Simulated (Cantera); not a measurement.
Input: 1 mol C2F6, 0.086 mol HCl, 0.59 mol H2, at 2523 K and 0.133 bar.

Cantera equilibrium calculation (NASA polynomials, part measured and part estimated; ideal gas, pure solids and liquids). Candidate condensed phases: C, C6H6, C7H8, C8H18; 118 gas species. The feed counts by its element totals alone. The tables' values for C2F4 are old estimates; treat these amounts as uncertain. Gases not in the tables: C2F6 and larger saturated fluorocarbons. Rates play no part.

Base state: HF 0.356, CF2 0.320, F 0.157, CF4 0.121, Cl 0.0239, CF3 0.0160, CF 0.00551, HCl 0.000170 (mole fractions); condensed: C(graphite).

Task: What changes in the equilibrium state with this change: temperature from 2523 K to 700 K?

Result: 
| species | before | after |
|---|---|---|
| CF4 | 0.121 | 0.488 |
| HF | 0.356 | 0.478 |
| HCl | 0.000170 | 0.0347 |
| CF2 | 0.320 | <1e-9 |
| F | 0.157 | <1e-9 |
| Cl | 0.0239 | 1.38e-9 |
| CF3 | 0.0160 | <1e-9 |
| CF | 0.00551 | <1e-9 |
| ClF | 6.34e-5 | <1e-9 |
| C2F2 | 3.60e-5 | <1e-9 |
| C(graphite), mol | 0.359 | 0.795 |
Condensed phases not in the tables: fluorocarbon polymer.
